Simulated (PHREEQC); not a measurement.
PHREEQC input (Pitzer model, pitzer.dat):

```
SOLUTION 1
  temp 20
  pressure 500
  units mmol/kgw
  pH 7 charge
  S(6) 15
END
```

Output (species under 1e-12 mol/kgw left out):

```
Initial solution 1.

-----------------------------Solution composition------------------------------

	Elements           Molality       Moles

	S(6)              1.500e-02   1.500e-02

----------------------------Description of solution----------------------------

                                       pH  =   1.696      Charge balance
                                       pe  =   4.000
    Specific Conductance (µS/cm,  20°C)  = 8016
                        Density (g/cm³)  =   1.02131
                               Volume (L)  =   0.98058
                        Activity of water  =   0.999
                 Ionic strength (mol/kgw)  =   3.314e-02
                       Mass of water (kg)  =   1.000e+00
                 Total alkalinity (eq/kg)  =  -3.000e-02
                       Temperature (°C)  =  20.00
                           Pressure (atm)  = 500.00
                  Electrical balance (eq)  =  -1.359e-13
 Percent error, 100*(Cat-|An|)/(Cat+|An|)  =  -0.00
                               Iterations  =  15
                         Gamma iterations  =   3
                      Osmotic coefficient  =   0.90748
                         Density of water  =   1.02025
                                  Total H  = 1.110424e+02
                                  Total O  = 5.556622e+01

----------------------------Distribution of species----------------------------

                                                    MacInnes  MacInnes
                                MacInnes       Log       Log       Log    mole V
   Species          Molality    Activity  Molality  Activity     Gamma  cm³/mol

   H+              2.407e-02   2.014e-02    -1.619    -1.696    -0.077      0.00
   H2O             5.551e+01   9.994e-01     1.744    -0.000     0.000     17.66
S(6)          1.500e-02
   SO4-2           9.069e-03   4.401e-03    -2.042    -2.356    -0.314     21.17
   HSO4-           5.931e-03   5.063e-03    -2.227    -2.296    -0.069     39.18

------------------------------Saturation indices-------------------------------

  Phase               SI** log IAP   log K(293 K, 500 atm)

  H2O(g)           -1.47     -0.00    1.47  H2O

**For a gas, SI = log10(fugacity). Fugacity = pressure * phi / 1 atm.
  For ideal gases, phi = 1.
```

This is a speciation only: nothing precipitates in the calculation. Complexes and solids missing from the database can't appear. Under pressure, the constants of complexes without a molar volume in the database are unreliable. Rows of some solids may be left out of the saturation table. The pe isn't typed and stays at its default of 4, so the indices of metals, sulfur and redox gases mean little. Solids without a molar volume get a wrong pressure term in the table.
